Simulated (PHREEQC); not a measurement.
Part of a PHREEQC output (ion-association model, phreeqc.dat) (species under 1e-09 mol/kgw left out):

```
Initial solution 1.

-----------------------------Solution composition------------------------------

	Elements           Molality       Moles

	Cl                3.810e-06   3.810e-06
	Cu(2)             1.300e-05   1.300e-05
	Fe(3)             5.700e-07   5.700e-07
	N(5)              2.600e-05   2.600e-05

----------------------------Description of solution----------------------------

                                       pH  =   5.480      Charge balance
                                       pe  =   4.000
    Specific Conductance (µS/cm,  20°C)  = 4
                        Density (g/cm³)  =   0.99821
                               Volume (L)  =   1.00180
                        Activity of water  =   1.000
                 Ionic strength (mol/kgw)  =   4.276e-05
                       Mass of water (kg)  =   1.000e+00
                 Total alkalinity (eq/kg)  =  -3.240e-06
                       Temperature (°C)  =  20.00
                  Electrical balance (eq)  =   8.700e-18
 Percent error, 100*(Cat-|An|)/(Cat+|An|)  =   0.00
                               Iterations  =   7
                                  Total H  = 1.110124e+02
                                  Total O  = 5.550630e+01

----------------------------Distribution of species----------------------------

                                               Log       Log       Log    mole V
   Species          Molality    Activity  Molality  Activity     Gamma  cm³/mol

   H+              3.339e-06   3.314e-06    -5.476    -5.480    -0.003      0.00
   OH-             2.081e-09   2.066e-09    -8.682    -8.685    -0.003     -4.35
   H2O             5.551e+01   1.000e+00     1.744    -0.000     0.000     18.05
Cl            3.810e-06
   Cl-             3.810e-06   3.781e-06    -5.419    -5.422    -0.003     17.88
Cu(2)         1.300e-05
   Cu+2            1.294e-05   1.255e-05    -4.888    -4.901    -0.013    -26.65
   CuOH+           3.817e-08   3.788e-08    -7.418    -7.422    -0.003     (0)
   Cu(OH)2         2.388e-08   2.388e-08    -7.622    -7.622     0.000     (0)
Fe(3)         5.700e-07
   Fe(OH)2+        5.463e-07   5.422e-07    -6.263    -6.266    -0.003     (0)
   Fe(OH)3         1.689e-08   1.689e-08    -7.772    -7.772     0.000     (0)
   FeOH+2          6.782e-09   6.581e-09    -8.169    -8.182    -0.013     (0)
N(5)          2.600e-05
   NO3-            2.600e-05   2.580e-05    -4.585    -4.588    -0.003     28.95

------------------------------Saturation indices-------------------------------

  Phase               SI** log IAP   log K(293 K,   1 atm)

  Fe(OH)3(a)        0.21      5.10    4.89  Fe(OH)3
  Goethite          5.92      5.10   -0.82  FeOOH
  H2(g)           -19.00    -22.09   -3.09  H2
  H2O(g)           -1.63     -0.00    1.63  H2O
  Hematite         13.82     10.20   -3.62  Fe2O3
  O2(g)           -46.99    -49.85   -2.85  O2

**For a gas, SI = log10(fugacity). Fugacity = pressure * phi / 1 atm.
  For ideal gases, phi = 1.
```

What share of the Fe does its main species hold, and what mean charge does dissolved Fe carry?

Fe(OH)2+ holds 96 % of the Fe; over all its species the charge per Fe is 0.98.

No solid was allowed to form. Saturation is exceeded, for instance for Fe(OH)3(a), Hematite (slow to form); the values hold only as long as no solid forms. Complexes and solids missing from the database can't appear. Rows of some solids may be left out of the saturation table. The pe isn't typed and stays at its default of 4, so the indices of metals, sulfur and redox gases mean little.
